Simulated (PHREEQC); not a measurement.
Part of a PHREEQC output (ion-association model, wateq4f.dat) (species under 1e-09 mol/kgw left out):

```
Initial solution 1.

-----------------------------Solution composition------------------------------

	Elements           Molality       Moles

	Na                1.400e-02   1.400e-02
	Se(4)             7.000e-03   7.000e-03

----------------------------Description of solution----------------------------

                                       pH  =  10.045      Charge balance
                                       pe  =   4.000
                        Activity of water  =   1.000
                 Ionic strength (mol/kgw)  =   2.087e-02
                       Mass of water (kg)  =   1.000e+00
                 Total alkalinity (eq/kg)  =  -2.128e-16
                       Temperature (°C)  =  25.00
                  Electrical balance (eq)  =  -1.749e-15
 Percent error, 100*(Cat-|An|)/(Cat+|An|)  =  -0.00
                               Iterations  =   8
                                  Total H  = 1.110127e+02
                                  Total O  = 5.552735e+01

----------------------------Distribution of species----------------------------

                                               Log       Log       Log    mole V
   Species          Molality    Activity  Molality  Activity     Gamma  cm³/mol

   OH-             1.284e-04   1.110e-04    -3.892    -3.955    -0.063     (0)
   H2O             5.551e+01   9.996e-01     1.744    -0.000     0.000     18.07
Na            1.400e-02
   Na+             1.400e-02   1.218e-02    -1.854    -1.914    -0.060     (0)
Se(4)         7.000e-03
   SeO3-2          6.872e-03   3.911e-03    -2.163    -2.408    -0.245     (0)
   HSeO3-          1.284e-04   1.115e-04    -3.892    -3.953    -0.061     (0)

------------------------------Saturation indices-------------------------------

  Phase               SI** log IAP   log K(298 K,   1 atm)

  H2(g)           -28.09    -31.24   -3.15  H2
  H2O(g)           -1.51     -0.00    1.51  H2O
  O2(g)           -27.01    -29.90   -2.89  O2
  SeO2            -14.12    -22.50   -8.38  SeO2

**For a gas, SI = log10(fugacity). Fugacity = pressure * phi / 1 atm.
  For ideal gases, phi = 1.
```

Task: What share of the Se does its main species hold, and what mean charge does dissolved Se carry?

Result: SeO3-2 holds 98 % of the Se; over all its species the charge per Se is -1.98.

No solid was allowed to form. Complexes and solids missing from the database can't appear. Rows of some solids may be left out of the saturation table. The pe isn't typed and stays at its default of 4, so the indices of metals, sulfur and redox gases mean little.
